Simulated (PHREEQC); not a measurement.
PHREEQC input (ion-association model, wateq4f.dat):

```
SOLUTION 1
  temp 25
  units mol/kgw
  pH 7 charge
  N(5) 0.00702
  Cl 0.08
  Na 0.067
  K 0.013
END
```

Output (species under 1e-10 mol/kgw left out):

```
Initial solution 1.

-----------------------------Solution composition------------------------------

	Elements           Molality       Moles

	Cl                8.000e-02   8.000e-02
	K                 1.300e-02   1.300e-02
	N(5)              7.020e-03   7.020e-03
	Na                6.700e-02   6.700e-02

----------------------------Description of solution----------------------------

                                       pH  =   2.234      Charge balance
                                       pe  =   4.000
                        Activity of water  =   0.997
                 Ionic strength (mol/kgw)  =   8.702e-02
                       Mass of water (kg)  =   1.000e+00
                 Total alkalinity (eq/kg)  =  -7.020e-03
                       Temperature (°C)  =  25.00
                  Electrical balance (eq)  =   2.931e-14
 Percent error, 100*(Cat-|An|)/(Cat+|An|)  =   0.00
                               Iterations  =  10
                                  Total H  = 1.110195e+02
                                  Total O  = 5.552728e+01

----------------------------Distribution of species----------------------------

                                               Log       Log       Log    mole V
   Species          Molality    Activity  Molality  Activity     Gamma  cm³/mol

   H+              7.020e-03   5.834e-03    -2.154    -2.234    -0.080      0.00
   H2O             5.551e+01   9.970e-01     1.744    -0.001     0.000     18.07
Cl            8.000e-02
   Cl-             8.000e-02   6.195e-02    -1.097    -1.208    -0.111     (0)
K             1.300e-02
   K+              1.300e-02   1.007e-02    -1.886    -1.997    -0.111     (0)
N(5)          7.020e-03
   NO3-            7.020e-03   5.367e-03    -2.154    -2.270    -0.117     (0)
Na            6.700e-02
   Na+             6.700e-02   5.299e-02    -1.174    -1.276    -0.102     (0)

------------------------------Saturation indices-------------------------------

  Phase               SI** log IAP   log K(298 K,   1 atm)

  H2(g)           -12.47    -15.62   -3.15  H2
  H2O(g)           -1.51     -0.00    1.51  H2O
  Halite           -4.07     -2.48    1.58  NaCl
  O2(g)           -58.25    -61.15   -2.89  O2

**For a gas, SI = log10(fugacity). Fugacity = pressure * phi / 1 atm.
  For ideal gases, phi = 1.
```

This is a speciation only: nothing precipitates in the calculation. Rows of some solids may be left out of the saturation table. The pe isn't typed and stays at its default of 4, so the indices of metals, sulfur and redox gases mean little.
